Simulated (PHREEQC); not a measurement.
PHREEQC input (ion-association model, wateq4f.dat):

```
SOLUTION 1
  temp 36
  units mol/kgw
  pH 7 charge
  Cl 0.0064
  Cu(2) 0.0032
  N(5) 0.11
END
```

Output:

```
Initial solution 1.

-----------------------------Solution composition------------------------------

	Elements           Molality       Moles

	Cl                6.400e-03   6.400e-03
	Cu(2)             3.200e-03   3.200e-03
	N(5)              1.100e-01   1.100e-01

----------------------------Description of solution----------------------------

                                       pH  =   1.047      Charge balance
                                       pe  =   4.000
                        Activity of water  =   0.996
                 Ionic strength (mol/kgw)  =   1.195e-01
                       Mass of water (kg)  =   1.000e+00
                 Total alkalinity (eq/kg)  =  -1.100e-01
                       Temperature (°C)  =  36.00
                  Electrical balance (eq)  =   1.019e-16
 Percent error, 100*(Cat-|An|)/(Cat+|An|)  =   0.00
                               Iterations  =   7
                                  Total H  = 1.111224e+02
                                  Total O  = 5.583622e+01

----------------------------Distribution of species----------------------------

                                               Log       Log       Log    mole V
   Species          Molality    Activity  Molality  Activity     Gamma  cm³/mol

   H+              1.100e-01   8.968e-02    -0.959    -1.047    -0.089      0.00
   OH-             3.281e-13   2.441e-13   -12.484   -12.612    -0.128     (0)
   H2O             5.551e+01   9.961e-01     1.744    -0.002     0.000     18.13
Cl            6.400e-03
   Cl-             6.366e-03   4.755e-03    -2.196    -2.323    -0.127     (0)
   CuCl+           3.387e-05   2.549e-05    -4.470    -4.594    -0.123     (0)
   CuCl2           7.103e-08   7.301e-08    -7.149    -7.137     0.012     (0)
   CuCl3-          1.975e-12   1.487e-12   -11.704   -11.828    -0.123     (0)
   CuCl4-2         1.300e-16   4.529e-17   -15.886   -16.344    -0.458     (0)
Cu(2)         3.200e-03
   Cu+2            3.166e-03   1.185e-03    -2.499    -2.926    -0.427     (0)
   CuCl+           3.387e-05   2.549e-05    -4.470    -4.594    -0.123     (0)
   CuCl2           7.103e-08   7.301e-08    -7.149    -7.137     0.012     (0)
   CuOH+           1.749e-10   1.316e-10    -9.757    -9.881    -0.123     (0)
   CuCl3-          1.975e-12   1.487e-12   -11.704   -11.828    -0.123     (0)
   Cu2(OH)2+2      6.265e-14   2.172e-14   -13.203   -13.663    -0.460     (0)
   Cu(OH)2         2.971e-15   3.054e-15   -14.527   -14.515     0.012     (0)
   CuCl4-2         1.300e-16   4.529e-17   -15.886   -16.344    -0.458     (0)
   Cu(OH)3-        2.663e-27   2.044e-27   -26.575   -26.690    -0.115     (0)
   Cu(OH)4-2       1.306e-38   4.529e-39   -37.884   -38.344    -0.460     (0)
H(0)          9.968e-14
   H2              4.984e-14   5.123e-14   -13.302   -13.290     0.012     (0)
N(5)          1.100e-01
   NO3-            1.100e-01   8.081e-02    -0.959    -1.093    -0.134     (0)
O(0)          0.000e+00
   O2              0.000e+00   0.000e+00   -62.391   -62.379     0.012     (0)

------------------------------Saturation indices-------------------------------

  Phase               SI** log IAP   log K(309 K,   1 atm)

  Atacamite       -11.89     -5.04    6.85  Cu2(OH)3Cl
  Cu(OH)2          -9.08     -0.84    8.24  Cu(OH)2
  Cu2(OH)3NO3     -12.60     -3.81    8.79  Cu2(OH)3NO3
  H2(g)           -10.09    -13.29   -3.20  H2
  H2O(g)           -1.24     -0.00    1.24  H2O
  Melanothallite  -10.98     -7.57    3.41  CuCl2
  O2(g)           -59.42    -62.38   -2.96  O2
  Tenorite         -8.06     -0.83    7.22  CuO

**For a gas, SI = log10(fugacity). Fugacity = pressure * phi / 1 atm.
  For ideal gases, phi = 1.
```

No solid was allowed to form. Species that the database lacks are ignored. At this temperature some constants are extrapolated from 25 °C, and those without enthalpy data are left unchanged. Rows of some solids may be left out of the saturation table. The pe isn't typed and stays at its default of 4, so the indices of metals, sulfur and redox gases mean little. Solids whose constants lack an enthalpy keep their 25 °C log K in the table.
